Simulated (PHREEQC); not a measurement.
Part of a PHREEQC output (ion-association model, wateq4f.dat) (species under 1e-09 mol/kgw left out):

```
Initial solution 1.

-----------------------------Solution composition------------------------------

	Elements           Molality       Moles

	As(5)             1.100e-02   1.100e-02
	K                 2.300e-03   2.300e-03
	Na                6.200e-02   6.200e-02
	P                 2.300e-03   2.300e-03
	S(6)              2.000e-02   2.000e-02

----------------------------Description of solution----------------------------

                                       pH  =   7.531      Charge balance
                                       pe  =   4.000
                        Activity of water  =   0.998
                 Ionic strength (mol/kgw)  =   9.084e-02
                       Mass of water (kg)  =   1.000e+00
                 Total alkalinity (eq/kg)  =   1.100e-02
                       Temperature (°C)  =  25.00
                  Electrical balance (eq)  =   3.963e-12
 Percent error, 100*(Cat-|An|)/(Cat+|An|)  =   0.00
                               Iterations  =   8
                                  Total H  = 1.110280e+02
                                  Total O  = 5.563942e+01

----------------------------Distribution of species----------------------------

                                               Log       Log       Log    mole V
   Species          Molality    Activity  Molality  Activity     Gamma  cm³/mol

   OH-             4.419e-07   3.397e-07    -6.355    -6.469    -0.114     (0)
   H+              3.548e-08   2.942e-08    -7.450    -7.531    -0.081      0.00
   H2O             5.551e+01   9.984e-01     1.744    -0.001     0.000     18.07
As(5)         1.100e-02
   HAsO4-2         9.112e-03   3.489e-03    -2.040    -2.457    -0.417     (0)
   H2AsO4-         1.886e-03   1.484e-03    -2.724    -2.829    -0.104     (0)
   AsO4-3          2.302e-06   2.655e-07    -5.638    -6.576    -0.938     (0)
   H3AsO4          8.530e-09   8.710e-09    -8.069    -8.060     0.009     (0)
K             2.300e-03
   K+              2.194e-03   1.692e-03    -2.659    -2.772    -0.113     (0)
   KSO4-           1.028e-04   8.166e-05    -3.988    -4.088    -0.100     (0)
   KHPO4-          2.901e-06   2.303e-06    -5.537    -5.638    -0.100     (0)
Na            6.200e-02
   Na+             5.987e-02   4.720e-02    -1.223    -1.326    -0.103     (0)
   NaSO4-          2.046e-03   1.624e-03    -2.689    -2.789    -0.100     (0)
   NaHPO4-         8.091e-05   6.424e-05    -4.092    -4.192    -0.100     (0)
P             2.300e-03
   HPO4-2          1.800e-03   6.980e-04    -2.745    -3.156    -0.411     (0)
   H2PO4-          4.166e-04   3.308e-04    -3.380    -3.480    -0.100     (0)
   NaHPO4-         8.091e-05   6.424e-05    -4.092    -4.192    -0.100     (0)
   KHPO4-          2.901e-06   2.303e-06    -5.537    -5.638    -0.100     (0)
   PO4-3           9.008e-08   1.070e-08    -7.045    -7.971    -0.925     (0)
   H3PO4           1.403e-09   1.433e-09    -8.853    -8.844     0.009     (0)
S(6)          2.000e-02
   SO4-2           1.785e-02   6.867e-03    -1.748    -2.163    -0.415     (0)
   NaSO4-          2.046e-03   1.624e-03    -2.689    -2.789    -0.100     (0)
   KSO4-           1.028e-04   8.166e-05    -3.988    -4.088    -0.100     (0)
   HSO4-           2.509e-08   1.964e-08    -7.600    -7.707    -0.106     (0)

------------------------------Saturation indices-------------------------------

  Phase               SI** log IAP   log K(298 K,   1 atm)

  As2O5(cr)       -24.35    -16.12    8.23  As2O5
  H2(g)           -23.06    -26.21   -3.15  H2
  H2O(g)           -1.51     -0.00    1.51  H2O
  Mirabilite       -3.71     -4.82   -1.11  Na2SO4:10H2O
  O2(g)           -37.06    -39.96   -2.89  O2
  Thenardite       -4.64     -4.82   -0.18  Na2SO4

**For a gas, SI = log10(fugacity). Fugacity = pressure * phi / 1 atm.
  For ideal gases, phi = 1.
```

Problem. What share of the As does its main species hold, and what mean charge does dissolved As carry?

Solution. HAsO4-2 holds 83 % of the As; over all its species the charge per As is -1.83.

No solid was allowed to form. H3PO4, which wateq4f.dat lacks, is added to it with the constant of phreeqc.dat. Rows of some solids may be left out of the saturation table. The pe isn't typed and stays at its default of 4, so the indices of metals, sulfur and redox gases mean little.
